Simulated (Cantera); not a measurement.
Source: NASA polynomial tables (part measured, part estimated), evaluated in Cantera. Values are per mole of reaction as written; species without (g) are pure solids or liquids, kept so even where they would boil at 1 bar. VN, VO: taken at fixed stoichiometry.

N₂(g) + V₂O₄ ⇌ 2 O₂(g) + 2 VN, with ΔH° = 992.9 kJ and ΔS° = 189.7 J/K at 300 K.

### Question
How far is the shortcut ΔG° ≈ ΔH°(300 K) − T·ΔS°(300 K) from the full temperature-dependent value at 675, 775, 875, 975, 1075, 1175, 1275, 1375, 1475, 1575 K?

### Answer
```csv
T (K),shortcut (kJ),full (kJ),difference (kJ),difference in log10 K
675,864.9,876.5,-11.6,0.90
775,845.9,861.6,-15.7,1.06
875,826.9,847.0,-20.1,1.20
975,808.0,832.6,-24.6,1.32
1075,789.0,818.3,-29.3,1.43
1175,770.0,804.2,-34.2,1.52
1275,751.1,790.2,-39.2,1.61
1375,732.1,776.4,-44.3,1.68
1475,713.1,762.7,-49.5,1.75
1575,694.2,749.0,-54.9,1.82
```
The shortcut ignores the heat-capacity change of the reaction.
